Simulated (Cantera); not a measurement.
A Cantera script and what it prints.

```python
import numpy as np
import cantera as ct

gas_names = """
    H2 H2O
""".split()
cond_names = """
    Nb2O5(s) Nb2O5(L) NbO2(I) NbO2(II) NbO2(III) NbO2(L)
""".split()


# ... load() reads the species with a 1 bar reference pressure and builds the phases ...
species = {s.name: s for s in load("nasa_gas.yaml", gas_names) + load("nasa_condensed.yaml", cond_names)}
# Each term lists the table entries of one substance; the one whose range holds T is used.
reactions = {
    'Nb2O5 + H2(g) = H2O(g) + 2 NbO2':
        [(-1, ['Nb2O5(s)', 'Nb2O5(L)']), (-1, ['H2']), (1, ['H2O']), (2, ['NbO2(I)', 'NbO2(II)', 'NbO2(III)', 'NbO2(L)'])],
}


def pick(names, T):
    return next(species[n] for n in names if species[n].thermo.min_temp <= T <= species[n].thermo.max_temp)


results = []
for label, terms in reactions.items():
    print(label)
    print("     T/K   dH/kJ  dS/(J/K)   dG/kJ   log10 K")
    for T in [300, 2350, 2400, 2450, 2500, 2550, 2600, 2650, 2700, 2750, 2800]:
        used = [(nu, pick(names, T)) for nu, names in terms]
        dH = sum(nu * s.thermo.h(T) for nu, s in used) / 1e6
        dS = sum(nu * s.thermo.s(T) for nu, s in used) / 1e3
        dG = dH - T * dS / 1e3
        logK = -dG * 1e6 / (ct.gas_constant * T * np.log(10))
        results.append((label, T, dH, dS, dG, logK, [s.name for _, s in used]))
        print(f"{T:8g} {dH:8.1f} {dS:8.1f} {dG:8.1f} {logK:8.2f}")
```

Output:

```
Nb2O5 + H2(g) = H2O(g) + 2 NbO2
     T/K   dH/kJ  dS/(J/K)   dG/kJ   log10 K
     300     67.8     29.7     58.9   -10.25
    2350    124.4     41.4     27.1    -0.60
    2400    122.6     40.6     25.1    -0.55
    2450    120.9     39.9     23.1    -0.49
    2500    119.1     39.2     21.1    -0.44
    2550    117.4     38.5     19.2    -0.39
    2600    115.6     37.8     17.2    -0.35
    2650    113.9     37.2     15.4    -0.30
    2700    112.2     36.5     13.5    -0.26
    2750    110.4     35.9     11.7    -0.22
    2800    108.7     35.3      9.9    -0.19
```

Standard-state values (1 bar) from the NASA 1993 polynomials, evaluated with Cantera. Condensed species are held in their standard states even where they would react or evaporate.
